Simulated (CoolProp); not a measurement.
A single-stage vapour-compression cycle with the fluid: evaporating at 264.15 K (dew point), condensing at 289.15 K (bubble point), superheat 0 K, subcooling 2 K, compressor efficiency 0.6, no pressure losses. The same conditions are run with several fluids, on thermodynamics alone (safety and materials aside).

The numbers come from the reference Helmholtz-energy equation of state of each fluid (R1234ze(E): Thol 2016; R13: Platzer 1990; R124: de Vries 1995; propane: Lemmon 2009; R227EA: Lemmon 2016; R125: Lemmon 2005) in CoolProp. The equations of Platzer and Polt are older, rougher fits.

| fluid | cooling COP | pressure ratio | discharge temperature (K) | refrigerating effect (kJ/kg) | volumetric capacity (kJ/m³) |
|---|---|---|---|---|---|
| R1234ze(E) | 5.74 | 2.45 | 300.6 | 159 | 1340 |
| R13 | ___ | 1.86 | 302.9 | 70.6 | 7180 |
| R124 | 5.79 | 2.51 | 301.3 | 139 | 1040 |
| propane | ___ | 2.11 | 305.2 | 329 | 2590 |
| R227EA | ___ | 2.48 | ___ | 103 | 1170 |
| R125 | 5.42 | 2.16 | ___ | 111 | 3470 |

**Question.** What belongs in the gaps?

**Answer.** 
- R13, cooling COP: 4.47
- propane, cooling COP: 5.70
- R227EA, cooling COP: 5.59
- R227EA, discharge temperature (K): 291.9
- R125, discharge temperature (K): 298.5
